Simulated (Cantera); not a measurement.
**Adiabatic ignition**

An adiabatic, constant-pressure homogeneous reactor starts with CH₄ : O₂ : N₂ : H₂ = 1 : 1.33 : 5.47 : 0.017 (molar parts), at 1648 K and 26.0 bar.

Model: GRI-Mech 3.0 (53 species, 325 reactions), integrated in Cantera. The pressure lies above the range GRI-Mech 3.0 was tuned for (to about 10 atm).

| t (s) | T (K) | x CH₄ | x O₂ | x CO₂ | x H₂O₂ | x CH₂O | x HCO |
|---|---|---|---|---|---|---|---|
| 3.00e-6 | 1648 | 0.128 | 0.170 | 1.59e-7 | 1.12e-6 | 7.27e-5 | 5.92e-9 |
| 1.02e-5 | 1656 | 0.125 | 0.169 | 5.96e-6 | 3.55e-6 | 0.000861 | 1.49e-7 |
| 3.46e-5 | 2904 | 9.95e-11 | 0.000215 | 0.0283 | 1.80e-7 | 6.54e-8 | 1.20e-6 |
| 0.000117 | 2900 | 1.04e-10 | 0.000202 | 0.0282 | 1.73e-7 | 6.59e-8 | 1.19e-6 |
| 0.000398 | 2899 | 1.06e-10 | 0.000198 | 0.0281 | 1.70e-7 | 6.61e-8 | 1.19e-6 |
| 0.00135 | 2899 | 1.06e-10 | 0.000198 | 0.0281 | 1.70e-7 | 6.61e-8 | 1.19e-6 |
| 0.00458 | 2899 | 1.06e-10 | 0.000198 | 0.0281 | 1.70e-7 | 6.61e-8 | 1.19e-6 |
| 0.0156 | 2899 | 1.06e-10 | 0.000198 | 0.0281 | 1.70e-7 | 6.61e-8 | 1.19e-6 |
| 0.0528 | 2899 | 1.06e-10 | 0.000198 | 0.0281 | 1.70e-7 | 6.61e-8 | 1.19e-6 |
| 0.179 | 2899 | 1.06e-10 | 0.000198 | 0.0281 | 1.70e-7 | 6.61e-8 | 1.19e-6 |
| 0.608 | 2899 | 1.06e-10 | 0.000198 | 0.0281 | 1.70e-7 | 6.61e-8 | 1.19e-6 |
| 2.06 | 2899 | 1.06e-10 | 0.000198 | 0.0281 | 1.70e-7 | 6.61e-8 | 1.19e-6 |
| 7.00 | 2899 | 1.06e-10 | 0.000198 | 0.0281 | 1.70e-7 | 6.61e-8 | 1.19e-6 |
x: mole fraction; the columns are a selection and need not sum to one.

- time of steepest temperature rise = 27.6 µs
- temperature at 7.00 s = 2899 K
- equilibrium temperature = 2899 K
- x(CH₄) at 7.00 s = 1.06e-10 (gas-phase equilibrium 1.19e-10)
- x(O₂) at 7.00 s = 0.000198 (gas-phase equilibrium 0.000198)
- x(CO₂) at 7.00 s = 0.0281 (gas-phase equilibrium 0.0281)
